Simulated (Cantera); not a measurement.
An adiabatic, constant-volume homogeneous reactor starts with C2H4 : O2 : N2 = 1 : 2.5 : 9.4 (molar parts), at 1750 K and 7500 Torr. Integrator tolerance rtol = 1e-08.

Computed with Cantera and GRI-Mech 3.0 (53 species, 325 reactions). GRI-Mech 3.0 was tuned for natural gas; its chemistry of ethylene as a main component is partial and can be far from experiment. Above 3000 K some thermodynamic fits are extrapolated.

**Question.** What does this change do: constant pressure in place of constant volume?

**Answer.** 
| quantity | before | after |
|---|---|---|
| time of steepest temperature rise | 1.62 µs | 1.79 µs |
| temperature at 0.500 s | 3358 K | 3140 K |
| equilibrium temperature | 3358 K | 3140 K |
| x(C2H4) at 0.500 s | <1e-12 (gas-phase equilibrium <1e-12) | <1e-12 (gas-phase equilibrium <1e-12) |
| x(O2) at 0.500 s | 0.0119 (gas-phase equilibrium 0.0119) | 0.0103 (gas-phase equilibrium 0.0103) |
| x(C2H2) at 0.500 s | <1e-12 (gas-phase equilibrium <1e-12) | <1e-12 (gas-phase equilibrium <1e-12) |
| x(OH) at 0.500 s | 0.0238 (gas-phase equilibrium 0.0238) | 0.0192 (gas-phase equilibrium 0.0192) |
| x(CH2CO) at 0.500 s | <1e-12 (gas-phase equilibrium <1e-12) | <1e-12 (gas-phase equilibrium <1e-12) |
| x(CH2O) at 0.500 s | 2.16e-8 (gas-phase equilibrium 2.16e-8) | 8.53e-9 (gas-phase equilibrium 8.53e-9) |
| x(HCN) at 0.500 s | 1.46e-7 (gas-phase equilibrium 1.46e-7) | 5.12e-8 (gas-phase equilibrium 5.12e-8) |

**Question.** What does this change do: pressure from 7500 Torr to 3750 Torr?

**Answer.** 
```
quantity                                                            before                                    after
---------------------------------  ---------------------------------------  ---------------------------------------
time of steepest temperature rise                                  1.62 µs                                  2.96 µs
temperature at 0.500 s                                              3358 K                                   3280 K
equilibrium temperature                                             3358 K                                   3280 K
x(C2H4) at 0.500 s                   <1e-12 (gas-phase equilibrium <1e-12)    <1e-12 (gas-phase equilibrium <1e-12)
x(O2) at 0.500 s                     0.0119 (gas-phase equilibrium 0.0119)    0.0132 (gas-phase equilibrium 0.0132)
x(C2H2) at 0.500 s                   <1e-12 (gas-phase equilibrium <1e-12)    <1e-12 (gas-phase equilibrium <1e-12)
x(OH) at 0.500 s                     0.0238 (gas-phase equilibrium 0.0238)    0.0250 (gas-phase equilibrium 0.0250)
x(CH2CO) at 0.500 s                  <1e-12 (gas-phase equilibrium <1e-12)    <1e-12 (gas-phase equilibrium <1e-12)
x(CH2O) at 0.500 s                 2.16e-8 (gas-phase equilibrium 2.16e-8)  1.12e-8 (gas-phase equilibrium 1.12e-8)
x(HCN) at 0.500 s                  1.46e-7 (gas-phase equilibrium 1.46e-7)  8.09e-8 (gas-phase equilibrium 8.09e-8)
```
